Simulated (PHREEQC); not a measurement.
Part of a PHREEQC output (ion-association model, phreeqc.dat) (species under 1e-09 mol/kgw left out):

```
Initial solution 1.

-----------------------------Solution composition------------------------------

	Elements           Molality       Moles

	C(4)              6.600e-02   6.600e-02
	Cl                3.240e-04   3.240e-04
	K                 6.600e-02   6.600e-02
	N(-3)             8.900e-04   8.900e-04
	Na                3.240e-04   3.240e-04

----------------------------Description of solution----------------------------

                                       pH  =   8.363      Charge balance
                                       pe  =   4.000
    Specific Conductance (µS/cm,  25°C)  = 6806
                        Density (g/cm³)  =   1.00141
                               Volume (L)  =   1.00521
                        Activity of water  =   0.998
                 Ionic strength (mol/kgw)  =   6.843e-02
                       Mass of water (kg)  =   1.000e+00
                 Total alkalinity (eq/kg)  =   6.689e-02
                       Total CO2 (mol/kg)  =   6.600e-02
                       Temperature (°C)  =  25.00
                  Electrical balance (eq)  =   1.017e-13
 Percent error, 100*(Cat-|An|)/(Cat+|An|)  =   0.00
                               Iterations  =   6
                                  Total H  = 1.110801e+02
                                  Total O  = 5.570372e+01

----------------------------Distribution of species----------------------------

                                               Log       Log       Log    mole V
   Species          Molality    Activity  Molality  Activity     Gamma  cm³/mol

   OH-             2.950e-06   2.329e-06    -5.530    -5.633    -0.103     -3.82
   H+              5.156e-09   4.336e-09    -8.288    -8.363    -0.075      0.00
   H2O             5.551e+01   9.977e-01     1.744    -0.001     0.000     18.07
C(4)          6.600e-02
   HCO3-           6.419e-02   5.204e-02    -1.193    -1.284    -0.091     25.06
   CO3-2           1.303e-03   5.629e-04    -2.885    -3.250    -0.365     -4.37
   CO2             5.005e-04   5.084e-04    -3.301    -3.294     0.007     34.43
   NaHCO3          7.285e-06   7.400e-06    -5.138    -5.131     0.007      1.80
   NaCO3-          3.301e-06   2.651e-06    -5.481    -5.577    -0.095     -0.50
   (CO2)2          4.670e-09   4.744e-09    -8.331    -8.324     0.007     68.87
Cl            3.240e-04
   Cl-             3.240e-04   2.570e-04    -3.489    -3.590    -0.101     18.29
K             6.600e-02
   K+              6.600e-02   5.224e-02    -1.180    -1.282    -0.102      9.20
N(-3)         8.900e-04
   NH4+            8.087e-04   6.280e-04    -3.092    -3.202    -0.110     18.14
   NH3             8.126e-05   8.255e-05    -4.090    -4.083     0.007     24.42
Na            3.240e-04
   Na+             3.134e-04   2.529e-04    -3.504    -3.597    -0.093     -1.16
   NaHCO3          7.285e-06   7.400e-06    -5.138    -5.131     0.007      1.80
   NaCO3-          3.301e-06   2.651e-06    -5.481    -5.577    -0.095     -0.50

------------------------------Saturation indices-------------------------------

  Phase               SI** log IAP   log K(298 K,   1 atm)

  CO2(g)           -1.83     -3.29   -1.47  CO2
  H2(g)           -24.77    -27.88   -3.10  H2
  H2O(g)           -1.50     -0.00    1.50  H2O
  Halite           -8.76     -7.19    1.57  NaCl
  NH3(g)           -5.88     -4.08    1.80  NH3
  O2(g)           -33.74    -36.63   -2.89  O2
  Sylvite          -5.77     -4.87    0.90  KCl

**For a gas, SI = log10(fugacity). Fugacity = pressure * phi / 1 atm.
  For ideal gases, phi = 1.
```

Q: What share of the N does its main species hold, and what mean charge does dissolved N carry?

A: NH4+ holds 91 % of the N; over all its species the charge per N is 0.91.

Precipitation was switched off in this run. Rows of some solids may be left out of the saturation table. The pe isn't typed and stays at its default of 4, so the indices of metals, sulfur and redox gases mean little.
